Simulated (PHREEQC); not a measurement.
Part of a PHREEQC output (Pitzer model, pitzer.dat) (species under 1e-09 mol/kgw left out):

```
Initial solution 1.

-----------------------------Solution composition------------------------------

	Elements           Molality       Moles

	Cl                9.100e-04   9.100e-04
	Fe                2.600e-03   2.600e-03
	Mg                2.500e-02   2.500e-02
	S(6)              2.760e-02   2.760e-02

----------------------------Description of solution----------------------------

                                       pH  =   3.386      Charge balance
                                       pe  =   4.000
    Specific Conductance (µS/cm,  25°C)  = 5231
                        Density (g/cm³)  =   1.00059
                               Volume (L)  =   1.00285
                        Activity of water  =   0.999
                 Ionic strength (mol/kgw)  =   1.106e-01
                       Mass of water (kg)  =   1.000e+00
                 Total alkalinity (eq/kg)  =  -9.100e-04
                       Temperature (°C)  =  25.00
                  Electrical balance (eq)  =   5.390e-13
 Percent error, 100*(Cat-|An|)/(Cat+|An|)  =   0.00
                               Iterations  =  13
                         Gamma iterations  =   3
                      Osmotic coefficient  =   0.68313
                         Density of water  =   0.99704
                                  Total H  = 1.110133e+02
                                  Total O  = 5.561662e+01

----------------------------Distribution of species----------------------------

                                                    MacInnes  MacInnes
                                MacInnes       Log       Log       Log    mole V
   Species          Molality    Activity  Molality  Activity     Gamma  cm³/mol

   H+              5.379e-04   4.115e-04    -3.269    -3.386    -0.116      0.00
   H2O             5.551e+01   9.993e-01     1.744    -0.000     0.000     18.07
Cl            9.100e-04
   Cl-             9.100e-04   6.922e-04    -3.041    -3.160    -0.119     18.35
Fe            2.600e-03
   Fe+2            2.600e-03   7.729e-04    -2.585    -3.112    -0.527    -21.43
Mg            2.500e-02
   Mg+2            2.500e-02   7.959e-03    -1.602    -2.099    -0.497    -21.11
S(6)          2.760e-02
   SO4-2           2.723e-02   7.325e-03    -1.565    -2.135    -0.570     15.91
   HSO4-           3.721e-04   2.871e-04    -3.429    -3.542    -0.113     40.55

------------------------------Saturation indices-------------------------------

  Phase               SI** log IAP   log K(298 K,   1 atm)

  Bischofite      -13.01     -8.42    4.59  MgCl2:6H2O
  Brucite         -12.44    -23.32  -10.88  Mg(OH)2
  Epsomite         -2.39     -4.24   -1.85  MgSO4:7H2O
  H2O(g)           -1.50     -0.00    1.50  H2O
  Hexahydrite      -2.67     -4.24   -1.57  MgSO4:6H2O
  Kieserite        -3.97     -4.23   -0.27  MgSO4:H2O
  Leonhardite      -3.35     -4.24   -0.89  MgSO4:4H2O
  MgCl2_2H2O      -22.98     -8.42   14.56  MgCl2:2H2O
  MgCl2_4H2O      -15.40     -8.42    6.98  MgCl2:4H2O
  Pentahydrite     -2.95     -4.24   -1.28  MgSO4:5H2O

**For a gas, SI = log10(fugacity). Fugacity = pressure * phi / 1 atm.
  For ideal gases, phi = 1.
```

Q: What share of the S does its main species hold, and what mean charge does dissolved S carry?

A: SO4-2 holds 99 % of the S; over all its species the charge per S is -1.99.

Precipitation was switched off in this run. Complexes and solids missing from the database can't appear. Rows of some solids may be left out of the saturation table. The pe isn't typed and stays at its default of 4, so the indices of metals, sulfur and redox gases mean little.
